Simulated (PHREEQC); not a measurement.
PHREEQC input (ion-association model, phreeqc.dat):

```
SOLUTION 1
  temp 25
  units mol/kgw
  pH 7 charge
  F 0.2376
  Si 0.0096
  N(-3) 0.0192
  C(4) 0.0063
  Na 0.0126
END
```

Output (species under 1e-10 mol/kgw left out):

```
Initial solution 1.

-----------------------------Solution composition------------------------------

	Elements           Molality       Moles

	C(4)              6.300e-03   6.300e-03
	F                 2.376e-01   2.376e-01
	N(-3)             1.920e-02   1.920e-02
	Na                1.260e-02   1.260e-02
	Si                9.600e-03   9.600e-03

----------------------------Description of solution----------------------------

                                       pH  =   2.064      Charge balance
                                       pe  =   4.000
    Specific Conductance (µS/cm,  25°C)  = 5544
                        Density (g/cm³)  =   0.99990
                               Volume (L)  =   1.00596
                        Activity of water  =   0.996
                 Ionic strength (mol/kgw)  =   5.144e-02
                       Mass of water (kg)  =   1.000e+00
                 Total alkalinity (eq/kg)  =  -2.058e-01
                       Total CO2 (mol/kg)  =   6.300e-03
                       Temperature (°C)  =  25.00
                  Electrical balance (eq)  =  -4.649e-16
 Percent error, 100*(Cat-|An|)/(Cat+|An|)  =  -0.00
                               Iterations  =  15
                                  Total H  = 1.112566e+02
                                  Total O  = 5.551882e+01

----------------------------Distribution of species----------------------------

                                               Log       Log       Log    mole V
   Species          Molality    Activity  Molality  Activity     Gamma  cm³/mol

   H+              1.011e-02   8.622e-03    -1.995    -2.064    -0.069      0.00
   H2O             5.551e+01   9.961e-01     1.744    -0.002     0.000     18.07
C(4)          6.300e-03
   CO2             6.298e-03   6.373e-03    -2.201    -2.196     0.005     34.43
   (CO2)2          7.368e-07   7.455e-07    -6.133    -6.128     0.005     68.87
   HCO3-           3.960e-07   3.275e-07    -6.402    -6.485    -0.082     24.98
   NaHCO3          1.877e-09   1.900e-09    -8.726    -8.721     0.005      1.80
F             2.376e-01
   HF              1.491e-01   1.508e-01    -0.827    -0.822     0.005     12.50
   F-              1.441e-02   1.166e-02    -1.841    -1.933    -0.092     -1.13
   SiF6-2          9.600e-03   4.417e-03    -2.018    -2.355    -0.337     43.31
   HF2-            8.236e-03   6.750e-03    -2.084    -2.171    -0.086     22.25
   NaF             6.842e-05   6.924e-05    -4.165    -4.160     0.005      7.26
N(-3)         1.920e-02
   NH4+            1.920e-02   1.534e-02    -1.717    -1.814    -0.098     18.11
   NH3             1.002e-09   1.014e-09    -8.999    -8.994     0.005     24.42
Na            1.260e-02
   Na+             1.253e-02   1.032e-02    -1.902    -1.986    -0.084     -1.21
   NaF             6.842e-05   6.924e-05    -4.165    -4.160     0.005      7.26
   NaHCO3          1.877e-09   1.900e-09    -8.726    -8.721     0.005      1.80
Si            9.600e-03
   SiF6-2          9.600e-03   4.417e-03    -2.018    -2.355    -0.337     43.31

------------------------------Saturation indices-------------------------------

  Phase               SI** log IAP   log K(298 K,   1 atm)

  Chalcedony       -9.13    -12.68   -3.55  SiO2
  CO2(g)           -0.73     -2.20   -1.47  CO2
  H2(g)           -12.18    -15.28   -3.10  H2
  H2O(g)           -1.50     -0.00    1.50  H2O
  NH3(g)          -10.79     -8.99    1.80  NH3
  O2(g)           -58.93    -61.83   -2.89  O2
  Quartz           -8.70    -12.68   -3.98  SiO2
  SiO2(a)          -9.97    -12.68   -2.71  SiO2

**For a gas, SI = log10(fugacity). Fugacity = pressure * phi / 1 atm.
  For ideal gases, phi = 1.
```

No solid was allowed to form. Species that the database lacks are ignored. SiF6-2 is the database's only silicon fluoride. Rows of some solids may be left out of the saturation table. The pe isn't typed and stays at its default of 4, so the indices of metals, sulfur and redox gases mean little. The printed conductance leaves out ions that have no diffusion coefficient in the database.
